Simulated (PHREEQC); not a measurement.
PHREEQC input (ion-association model, wateq4f.dat):

```
SOLUTION 1
  temp 20
  units mmol/kgw
  pH 7 charge
  N(5) 39
  K 39
END
```

Output (species under 1e-08 mol/kgw left out):

```
Initial solution 1.

-----------------------------Solution composition------------------------------

	Elements           Molality       Moles

	K                 3.900e-02   3.900e-02
	N(5)              3.900e-02   3.900e-02

----------------------------Description of solution----------------------------

                                       pH  =   7.075      Charge balance
                                       pe  =   4.000
                        Activity of water  =   0.999
                 Ionic strength (mol/kgw)  =   3.900e-02
                       Mass of water (kg)  =   1.000e+00
                 Total alkalinity (eq/kg)  =   3.454e-18
                       Temperature (°C)  =  20.00
                  Electrical balance (eq)  =  -1.453e-16
 Percent error, 100*(Cat-|An|)/(Cat+|An|)  =  -0.00
                               Iterations  =   4
                                  Total H  = 1.110124e+02
                                  Total O  = 5.562322e+01

----------------------------Distribution of species----------------------------

                                               Log       Log       Log    mole V
   Species          Molality    Activity  Molality  Activity     Gamma  cm³/mol

   OH-             9.725e-08   8.062e-08    -7.012    -7.094    -0.081     (0)
   H+              9.725e-08   8.410e-08    -7.012    -7.075    -0.063      0.00
   H2O             5.551e+01   9.987e-01     1.744    -0.001     0.000     18.05
K             3.900e-02
   K+              3.900e-02   3.238e-02    -1.409    -1.490    -0.081     (0)
N(5)          3.900e-02
   NO3-            3.900e-02   3.217e-02    -1.409    -1.493    -0.084     (0)

------------------------------Saturation indices-------------------------------

  Phase               SI** log IAP   log K(293 K,   1 atm)

  H2(g)           -22.15    -25.28   -3.13  H2
  H2O(g)           -1.64     -0.00    1.64  H2O
  O2(g)           -40.61    -43.47   -2.85  O2

**For a gas, SI = log10(fugacity). Fugacity = pressure * phi / 1 atm.
  For ideal gases, phi = 1.
```

No solid was allowed to form. Species that the database lacks are ignored. Rows of some solids may be left out of the saturation table. The pe isn't typed and stays at its default of 4, so the indices of metals, sulfur and redox gases mean little.
